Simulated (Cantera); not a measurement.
Stirred combustor or abatement burner

A perfectly stirred reactor is fed with 5.69 % C₂H₄, 19.8 % O₂, 74.5 % N₂, at 5.00 bar; it is adiabatic with a 300 K inlet, and is followed from long to short residence time, starting on the burning branch (τ in s: 0.49, 0.18, 0.065, 0.024, 0.0087, 0.0032, 0.0012, 0.00042, 0.00015, 5.6e-05, 2e-05).

Detailed kinetics in Cantera: GRI-Mech 3.0 (53 species, 325 reactions). GRI-Mech 3.0 was tuned for natural gas; its chemistry of ethylene as a main component is partial and can be far from experiment.

| τ (s) | T (K) | x C₂H₄ | x O₂ | x OH | x CH₂CO | x CH₃ | x H |
|---|---|---|---|---|---|---|---|
| 0.49 | 2273 | 9.82e-8 | 0.0265 | 0.00281 | 2.03e-8 | 1.15e-8 | 8.99e-5 |
| 0.18 | 2274 | 2.63e-7 | 0.0270 | 0.00285 | 5.52e-8 | 3.10e-8 | 9.25e-5 |
| 0.065 | 2275 | 7.04e-7 | 0.0276 | 0.00293 | 1.53e-7 | 8.38e-8 | 9.89e-5 |
| 0.024 | 2273 | 1.80e-6 | 0.0282 | 0.00307 | 4.12e-7 | 2.17e-7 | 0.000114 |
| 0.0087 | 2266 | 4.46e-6 | 0.0289 | 0.00336 | 1.12e-6 | 5.44e-7 | 0.000154 |
| 0.0032 | 2248 | 1.00e-5 | 0.0299 | 0.00390 | 2.97e-6 | 1.25e-6 | 0.000255 |
| 0.0012 | 2216 | 2.05e-5 | 0.0315 | 0.00469 | 7.49e-6 | 2.66e-6 | 0.000490 |
| 0.00042 | 2161 | 4.23e-5 | 0.0341 | 0.00569 | 1.92e-5 | 5.78e-6 | 0.00103 |
| 0.00015 | 2085 | 8.84e-5 | 0.0378 | 0.00654 | 4.59e-5 | 1.25e-5 | 0.00200 |
| 5.6e-5 | 1988 | 0.000198 | 0.0429 | 0.00683 | 0.000104 | 2.79e-5 | 0.00333 |
| 2.0e-5 | 1839 | 0.000625 | 0.0535 | 0.00576 | 0.000287 | 8.09e-5 | 0.00425 |
x: mole fraction; the columns are a selection and need not sum to one.
